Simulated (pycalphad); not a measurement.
# Phase fractions of Al-5.938Si-1.401C (wt.%)

Computed with pycalphad from the COST 507 light-alloy database (1999), at 1 atm. These are 1990s assessments: newer ones move some temperatures and phases. Phase fractions are per mole of atoms.

| T (K) | liquid | AL4C3 | AL8SIC7 | fcc | AL4SIC4 | diamond (Si) |
|---|---|---|---|---|---|---|
| 1850 | 0.939 | 0.061 | - | - | - | - |
| 1775 | 0.933 | 0.067 | - | - | - | - |
| 1700 | 0.930 | 0.070 | - | - | - | - |
| 1625 | 0.929 | 0.071 | - | - | - | - |
| 1550 | 0.928 | 0.072 | - | - | - | - |
| 1475 | 0.928 | 0.072 | - | - | - | - |
| 1400 | 0.928 | 0.072 | - | - | - | - |
| 1325 | 0.929 | 0.016 | 0.055 | - | - | - |
| 1250 | 0.929 | - | 0.071 | - | - | - |
| 1175 | 0.929 | - | 0.071 | - | - | - |
| 1100 | 0.929 | - | 0.071 | - | - | - |
| 1025 | 0.929 | - | 0.071 | - | - | - |
| 950 | 0.929 | - | 0.071 | - | - | - |
| 875 | ___ | - | - | ___ | 0.070 | - |
| 800 | - | - | - | 0.891 | 0.070 | 0.040 |
| 725 | - | - | - | 0.886 | 0.070 | 0.044 |
| 650 | - | - | 0.071 | 0.879 | - | 0.050 |
| 575 | - | - | 0.071 | 0.878 | - | 0.051 |
| 500 | - | - | 0.071 | 0.877 | - | 0.052 |

Q: Complete the blanks.

A: 
- 875, liquid: 0.501
- 875, fcc: 0.429

Database names, with the compositions (at.%) that they take in these runs: AL4C3: Al 57 C 43; AL8SIC7: Al 50 C 44 Si 6; AL4SIC4: Al 44 C 44 Si 11.
